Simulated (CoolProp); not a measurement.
1000 sccm (0 °C, 1 atm) of nitrogen bubbles through liquid acetone at 281 K and leaves saturated at a total pressure of 0.0799 MPa (ideal gas phase). Each further row changes one setting.

Model: reference Helmholtz-energy equation of state, Lemmon 2006, in CoolProp. It is a short technical equation, of lower accuracy than the large ones.

```csv
case,vapour pressure (kPa),mole fraction of vapour,delivery (mg/min),delivery (sccm),change of delivery for a bath 1 K warmer (%)
as stated,13.9,0.174,546,211,6.2
bath temperature 286 K,17.7,0.222,739,285,6.3
total pressure 0.16 MPa,13.9,0.0869,247,95.2,5.6
```
